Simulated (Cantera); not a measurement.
Input: 1 mol TiN, 1.8 mol H2O, 53 mol H2, at 1500 K and 9.00e-5 bar.

Method: chemical equilibrium by Gibbs-energy minimisation in Cantera with the NASA 1993 tables (ideal gas, pure condensed phases). Candidate condensed phases: H2O, Ti, TiN, TiO, TiO2, Ti2O3, Ti3O5, Ti4O7; 27 gas species. The numbers say what is thermodynamically allowed, not how fast it happens.

**Question.** What is the equilibrium state?

**Answer.** 
```json
{
 "x(H2)": "0.987",
 "x(N2)": "0.00903",
 "x(H2O)": "0.00241",
 "x(H)": "0.00184",
 "n(Ti3O5(s))": "0.333 mol",
 "gas_amount": "55.35 mol",
 "log10 activity of Ti4O7(s) (absent)": "-0.08",
 "log10 activity of Ti2O3(s) (absent)": "-0.29",
 "log10 activity of Ti(β) (absent)": "-7.02"
}
```
